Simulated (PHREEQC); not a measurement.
**Acid rinse or clean: an equilibrium model**

Solution (25 °C): 0.25 mol HNO3, 0.073 mol CuSO4 and 0.038 mol MgCl2 per kg of water. Closed to the air; pH follows from the charge balance.

Equilibrium calculation in PHREEQC: ion-association model, wateq4f.dat.

Task: Give the saturation index SI = log(IAP/K) of Epsomite (MgSO4:7H2O), Chalcanthite (CuSO4:5H2O), before anything precipitates. Which could form?

Result: Epsomite -2.55; Chalcanthite -1.83. All of them are undersaturated. (pH 0.82.)

A positive SI says that a solid can form, not how fast.
